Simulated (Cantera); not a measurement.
Predominance diagram of Li at 1225 K against the partial pressures of O2 and Cl2 (log10, bar). Standard-state values (1 bar) from the NASA 1993 polynomials, evaluated with Cantera. Candidates: Li(l), LiCl(l), Li2O(s). Only these pure phases compete in this equilibrium. Not in the tables: the peroxide.

Q: Which phase is stable at these pairs, and which metal-bearing vapour leads over it? (-15.3, -12.4); (-16.5, -9.3); (-20.4, -24.8); (-26.7, -12.4); (-12.7, -27.9); (-6.4, -24.8); (-6.4, -3.1)

A: 
```tsv
log p(O2)	log p(Cl2)	phase	chief vapour	log p (bar)
-15.3	-12.4	LiCl(l)	LiCl	-2.0
-16.5	-9.3	LiCl(l)	LiCl	-2.0
-20.4	-24.8	Li2O(s)	LiCl	-5.0
-26.7	-12.4	LiCl(l)	LiCl	-2.0
-12.7	-27.9	Li2O(s)	Li	-7.6
-6.4	-24.8	Li2O(s)	LiCl	-8.5
-6.4	-3.1	LiCl(l)	LiCl	-2.0
```
